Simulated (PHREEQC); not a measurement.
Solution A (0.0028 mol/kgw TMAH and 1.8e-05 mol/kgw CO2) is mixed with solution B (0.004 mol/kgw KH2PO4 and 0.00038 mol/kgw NaI) at 67 °C; shares are by mass of water, 1 kg in all. Oxygen is held at 0.21 atm. No CO2 enters from the air. Only these solids could form: Nahcolite, Natron.

Computed with PHREEQC (ion-association model, wateq4f.dat).

| share of solution B | pH | H2PO4- (mol/kgw) | CO3-2 (mol/kgw) | HCO3- (mol/kgw) | HPO4-2 (mol/kgw) | CO2 (mol/kgw) |
|---|---|---|---|---|---|---|
| 0 | 10.29 | 0 | 1.14e-5 | 6.57e-6 | 0 | 6.33e-10 |
| 0.05 | 10.23 | 1.23e-7 | 1.03e-5 | 6.75e-6 | 0.000195 | 7.42e-10 |
| 0.1 | 10.17 | 2.86e-7 | 9.21e-6 | 6.96e-6 | 0.000392 | 8.90e-10 |
| 0.15 | 10.09 | 5.12e-7 | 8.04e-6 | 7.22e-6 | 0.000589 | 1.10e-9 |
| 0.2 | 9.99 | 8.44e-7 | 6.80e-6 | 7.55e-6 | 0.000788 | 1.43e-9 |
| 0.25 | ___ | 1.38e-6 | ___ | 7.96e-6 | 0.000987 | 1.98e-9 |
| 0.3 | 9.71 | 2.41e-6 | 4.05e-6 | 8.51e-6 | 0.00119 | 3.08e-9 |
| 0.35 | 9.45 | 5.10e-6 | 2.43e-6 | 9.24e-6 | 0.00139 | 6.09e-9 |
| 0.4 | 8.81 | 2.52e-5 | 6.10e-7 | 1.02e-5 | 0.00157 | 2.93e-8 |
| 0.45 | 7.75 | ___ | 5.03e-8 | 9.53e-6 | 0.00152 | 3.14e-7 |
| 0.5 | 7.37 | 0.000612 | 1.82e-8 | ___ | 0.00138 | 6.60e-7 |
| 0.55 | 7.13 | 0.000949 | 9.03e-9 | 7.12e-6 | 0.00125 | 9.72e-7 |
| 0.6 | 6.95 | 0.00129 | 4.95e-9 | 5.95e-6 | 0.00111 | 1.24e-6 |
| 0.65 | 6.79 | 0.00163 | 2.79e-9 | 4.84e-6 | 0.000971 | 1.45e-6 |
| 0.7 | 6.64 | 0.00196 | 1.55e-9 | 3.80e-6 | 0.000832 | 1.60e-6 |
| 0.75 | 6.49 | 0.00230 | 8.22e-10 | 2.82e-6 | 0.000694 | 1.68e-6 |
| 0.8 | 6.34 | 0.00264 | 3.96e-10 | 1.95e-6 | 0.000556 | 1.65e-6 |
| 0.85 | 6.16 | 0.00298 | 1.61e-10 | 1.19e-6 | 0.000418 | 1.51e-6 |
| 0.9 | 5.94 | 0.00332 | 4.71e-11 | 5.78e-7 | 0.000280 | 1.22e-6 |
| 0.95 | 5.61 | 0.00365 | 6.16e-12 | 1.62e-7 | 0.000143 | 7.38e-7 |
| 1 | 4.85 | 0.00396 | 0 | 0 | 2.69e-5 | 0 |

Task: Complete the blanks.

Result: 
- 0.25, pH: 9.87
- 0.25, CO3-2 (mol/kgw): 5.49e-6
- 0.45, H2PO4- (mol/kgw): 0.000278
- 0.5, HCO3- (mol/kgw): 8.32e-6

(CH3)4N+ isn't in the database: it is added as a free cation with an ion size of 4 Å. H3PO4, which wateq4f.dat lacks, is added to it with the constant of phreeqc.dat. Constants without temperature data keep their 25 °C values here.
